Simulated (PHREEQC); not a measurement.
PHREEQC input (ion-association model, wateq4f.dat):

```
SOLUTION 1
  temp 25
  units mol/kgw
  pH 7 charge
  Cl 0.057
  Na 0.057
  S(6) 0.0017
  Mn(2) 0.0017
END
```

Output:

```
Initial solution 1.

-----------------------------Solution composition------------------------------

	Elements           Molality       Moles

	Cl                5.700e-02   5.700e-02
	Mn(2)             1.700e-03   1.700e-03
	Na                5.700e-02   5.700e-02
	S(6)              1.700e-03   1.700e-03

----------------------------Description of solution----------------------------

                                       pH  =   6.786      Charge balance
                                       pe  =   4.000
                        Activity of water  =   0.998
                 Ionic strength (mol/kgw)  =   6.284e-02
                       Mass of water (kg)  =   1.000e+00
                 Total alkalinity (eq/kg)  =  -4.920e-18
                       Temperature (°C)  =  25.00
                  Electrical balance (eq)  =  -1.523e-14
 Percent error, 100*(Cat-|An|)/(Cat+|An|)  =  -0.00
                               Iterations  =   4
                                  Total H  = 1.110124e+02
                                  Total O  = 5.551302e+01

----------------------------Distribution of species----------------------------

                                               Log       Log       Log    mole V
   Species          Molality    Activity  Molality  Activity     Gamma  cm³/mol

   H+              1.937e-07   1.636e-07    -6.713    -6.786    -0.073      0.00
   OH-             7.676e-08   6.108e-08    -7.115    -7.214    -0.099     (0)
   H2O             5.551e+01   9.980e-01     1.744    -0.001     0.000     18.07
Cl            5.700e-02
   Cl-             5.684e-02   4.533e-02    -1.245    -1.344    -0.098     (0)
   MnCl+           1.522e-04   1.236e-04    -3.818    -3.908    -0.091     (0)
   MnCl2           2.410e-06   2.445e-06    -5.618    -5.612     0.006     (0)
   MnCl3-          3.760e-08   3.053e-08    -7.425    -7.515    -0.091     (0)
H(0)          3.734e-25
   H2              1.867e-25   1.894e-25   -24.729   -24.723     0.006     (0)
Mn(2)         1.700e-03
   Mn+2            1.472e-03   6.692e-04    -2.832    -3.174    -0.342     (0)
   MnCl+           1.522e-04   1.236e-04    -3.818    -3.908    -0.091     (0)
   MnSO4           7.341e-05   7.448e-05    -4.134    -4.128     0.006     (0)
   MnCl2           2.410e-06   2.445e-06    -5.618    -5.612     0.006     (0)
   MnOH+           1.293e-07   1.049e-07    -6.888    -6.979    -0.091     (0)
   MnCl3-          3.760e-08   3.053e-08    -7.425    -7.515    -0.091     (0)
   Mn(OH)3-        2.967e-18   2.409e-18   -17.528   -17.618    -0.091     (0)
Na            5.700e-02
   Na+             5.682e-02   4.603e-02    -1.245    -1.337    -0.091     (0)
   NaSO4-          1.770e-04   1.444e-04    -3.752    -3.840    -0.088     (0)
O(0)          0.000e+00
   O2              0.000e+00   0.000e+00   -42.943   -42.937     0.006     (0)
S(6)          1.700e-03
   SO4-2           1.450e-03   6.258e-04    -2.839    -3.204    -0.365     (0)
   NaSO4-          1.770e-04   1.444e-04    -3.752    -3.840    -0.088     (0)
   MnSO4           7.341e-05   7.448e-05    -4.134    -4.128     0.006     (0)
   HSO4-           1.234e-08   9.953e-09    -7.909    -8.002    -0.093     (0)

------------------------------Saturation indices-------------------------------

  Phase               SI** log IAP   log K(298 K,   1 atm)

  Birnessite      -11.63     31.97   43.60  MnO2
  H2(g)           -21.57    -24.72   -3.15  H2
  H2O(g)           -1.51     -0.00    1.51  H2O
  Halite           -4.26     -2.68    1.58  NaCl
  Hausmannite      -8.27     52.76   61.03  Mn3O4
  Manganite        -4.16     21.18   25.34  MnOOH
  Mirabilite       -4.77     -5.89   -1.11  Na2SO4:10H2O
  MnCl2:4H2O       -8.58     -5.87    2.71  MnCl2:4H2O
  MnSO4            -9.05     -6.38    2.67  MnSO4
  Nsutite         -10.60     31.97   42.56  MnO2
  O2(g)           -40.04    -42.94   -2.89  O2
  Pyrochroite      -4.80     10.40   15.20  Mn(OH)2
  Pyrolusite       -9.41     31.97   41.38  MnO2
  Thenardite       -5.70     -5.88   -0.18  Na2SO4

**For a gas, SI = log10(fugacity). Fugacity = pressure * phi / 1 atm.
  For ideal gases, phi = 1.
```

No solid was allowed to form. Rows of some solids may be left out of the saturation table. The pe isn't typed and stays at its default of 4, so the indices of metals, sulfur and redox gases mean little.
